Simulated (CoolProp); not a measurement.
The fluid at 402.59 K and 5.99 MPa is throttled through a valve to 3.34 MPa with no heat exchange. The same conditions are run with several fluids, on thermodynamics alone (safety and materials aside).

Values from CoolProp's reference Helmholtz-energy equation of state of each fluid (dimethyl carbonate: Zhou 2011; R142b: Lemmon 2006; n-undecane: Aleksandrov 2011; 1-butene: Lemmon 2005; p-xylene: Zhou 2012).

Question: Rank dimethyl carbonate, R142b, n-undecane, 1-butene, p-xylene by temperature change (K), highest first.

Answer: p-xylene (+0.9), n-undecane (+0.8), dimethyl carbonate (+0.5), 1-butene (-3.0), R142b (-4.7)

| fluid | final density (kg/m³) |
|---|---|
| dimethyl carbonate | 921 |
| R142b | 735 |
| n-undecane | 660 |
| 1-butene | 416 |
| p-xylene | 766 |
